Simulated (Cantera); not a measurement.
A perfectly stirred reactor is fed with 1.66 % C2H4, 0.974 % O2, 97.4 % N2, at 0.870 bar; it is held at 1500 K, and followed from long to short residence time.

Computed with Cantera and GRI-Mech 3.0 (53 species, 325 reactions). GRI-Mech 3.0 was tuned for natural gas; its chemistry of ethylene as a main component is partial and can be far from experiment. GRI-Mech 3.0 stops at C3 and has no aromatics, soot or wall deposition, so with more carbon than oxygen in the feed, carbon stays in small species such as C2H2 where larger ones or solid carbon would form.

Task: Predict: x(C2H4) at τ = 8.50 s; x(O2) at τ = 8.50 s; x(NO) at τ = 8.50 s; x(CO) at τ = 8.50 s; x(CH4) at τ = 8.50 s; x(C2H4) at τ = 67.0 ms; x(O2) at τ = 67.0 ms; x(NO) at τ = 67.0 ms; x(CO) at τ = 67.0 ms; x(CH4) at τ = 67.0 ms.

Result: 
```json
{
 "x(C2H4) at τ = 8.50 s": "6.33e-5",
 "x(O2) at τ = 8.50 s": "4.42e-5",
 "x(NO) at τ = 8.50 s": "1.50e-8",
 "x(CO) at τ = 8.50 s": "0.0107",
 "x(CH4) at τ = 8.50 s": "0.00123",
 "x(C2H4) at τ = 67.0 ms": "0.000463",
 "x(O2) at τ = 67.0 ms": "0.000537",
 "x(NO) at τ = 67.0 ms": "1.54e-7",
 "x(CO) at τ = 67.0 ms": "0.00907",
 "x(CH4) at τ = 67.0 ms": "0.000825"
}
```
